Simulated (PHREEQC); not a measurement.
PHREEQC input (ion-association model, wateq4f.dat):

```
SOLUTION 1
  temp 20
  units mol/kgw
  pH 7 charge
  F 0.39
  N(-3) 0.24
  Si 0.00051
END
```

Output:

```
Initial solution 1.

-----------------------------Solution composition------------------------------

	Elements           Molality       Moles

	F                 3.900e-01   3.900e-01
	N(-3)             2.400e-01   2.400e-01
	Si                5.100e-04   5.100e-04

----------------------------Description of solution----------------------------

                                       pH  =   3.403      Charge balance
                                       pe  =   4.000
                        Activity of water  =   0.990
                 Ionic strength (mol/kgw)  =   2.410e-01
                       Mass of water (kg)  =   1.000e+00
                 Total alkalinity (eq/kg)  =  -1.500e-01
                       Temperature (°C)  =  20.00
                  Electrical balance (eq)  =  -6.564e-13
 Percent error, 100*(Cat-|An|)/(Cat+|An|)  =  -0.00
                               Iterations  =  18
                                  Total H  = 1.121204e+02
                                  Total O  = 5.550622e+01

----------------------------Distribution of species----------------------------

                                               Log       Log       Log    mole V
   Species          Molality    Activity  Molality  Activity     Gamma  cm³/mol

   H+              4.999e-04   3.957e-04    -3.301    -3.403    -0.101      0.00
   OH-             2.449e-11   1.699e-11   -10.611   -10.770    -0.159     (0)
   H2O             5.551e+01   9.904e-01     1.744    -0.004     0.000     18.05
F             3.900e-01
   F-              1.896e-01   1.315e-01    -0.722    -0.881    -0.159     (0)
   HF              6.757e-02   7.142e-02    -1.170    -1.146     0.024     (0)
   HF2-            4.984e-02   3.457e-02    -1.302    -1.461    -0.159     (0)
   H2F2            1.503e-02   1.589e-02    -1.823    -1.799     0.024     (0)
   SiF6-2          5.100e-04   1.436e-04    -3.292    -3.843    -0.550     (0)
H(0)          2.207e-18
   H2              1.103e-18   1.166e-18   -17.957   -17.933     0.024     (0)
N(-3)         2.400e-01
   NH4+            2.400e-01   1.779e-01    -0.620    -0.750    -0.130     (0)
   NH3             1.789e-07   1.789e-07    -6.747    -6.747     0.000     (0)
O(0)          0.000e+00
   O2              0.000e+00   0.000e+00   -58.187   -58.163     0.024     (0)
Si            5.100e-04
   SiF6-2          5.100e-04   1.436e-04    -3.292    -3.843    -0.550     (0)
   H4SiO4          4.255e-16   4.498e-16   -15.371   -15.347     0.024     (0)
   H3SiO4-         1.983e-22   1.400e-22   -21.703   -21.854    -0.151     (0)
   H2SiO4-2        5.850e-32   1.721e-32   -31.233   -31.764    -0.531     (0)

------------------------------Saturation indices-------------------------------

  Phase               SI** log IAP   log K(293 K,   1 atm)

  Chalcedony      -11.73    -15.34   -3.61  SiO2
  Cristobalite    -11.68    -15.34   -3.66  SiO2
  H2(g)           -14.81    -17.93   -3.13  H2
  H2O(g)           -1.65     -0.00    1.64  H2O
  NH3(g)           -8.62     -6.75    1.87  NH3
  O2(g)           -55.31    -58.16   -2.85  O2
  Quartz          -11.28    -15.34   -4.06  SiO2
  Silicagel       -12.27    -15.34   -3.07  SiO2
  SiO2(a)         -12.59    -15.34   -2.75  SiO2

**For a gas, SI = log10(fugacity). Fugacity = pressure * phi / 1 atm.
  For ideal gases, phi = 1.
```

This is a speciation only: nothing precipitates in the calculation. Species that the database lacks are ignored. wateq4f.dat counts part of the HF as a dimer, H2F2, which phreeqc.dat doesn't know; its constant is uncertain. SiF6-2 is the database's only silicon fluoride. Rows of some solids may be left out of the saturation table. The pe isn't typed and stays at its default of 4, so the indices of metals, sulfur and redox gases mean little.
